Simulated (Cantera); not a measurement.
An isothermal, constant-pressure homogeneous reactor starts with C2H4 : O2 : N2 = 0.011 : 0.0056 : 1 (molar parts), at 1623 K and 3750 Torr.

Cantera simulation using GRI-Mech 3.0 (53 species, 325 reactions); the numbers are that mechanism's predictions, not measurements. GRI-Mech 3.0 was tuned for natural gas; its chemistry of ethylene as a main component is partial and can be far from experiment. GRI-Mech 3.0 stops at C3 and has no aromatics, soot or wall deposition, so with more carbon than oxygen in the feed, carbon stays in small species such as C2H2 where larger ones or solid carbon would form.

Problem. Predict: x(C2H4) at 100 s; x(H2) at 100 s; x(C2H6) at 100 s; x(H2O) at 100 s; x(C2H2) at 100 s.

Solution. 
| Property | Result |
|---|---|
| x(C2H4) at 100 s | 3.63e-5 (gas-phase equilibrium 2.39e-6) |
| x(H2) at 100 s | 0.0158 (gas-phase equilibrium 0.0160) |
| x(C2H6) at 100 s | 1.04e-8 (gas-phase equilibrium 6.94e-10) |
| x(H2O) at 100 s | 1.33e-7 (gas-phase equilibrium 2.66e-8) |
| x(C2H2) at 100 s | 0.00510 (gas-phase equilibrium 0.000330) |
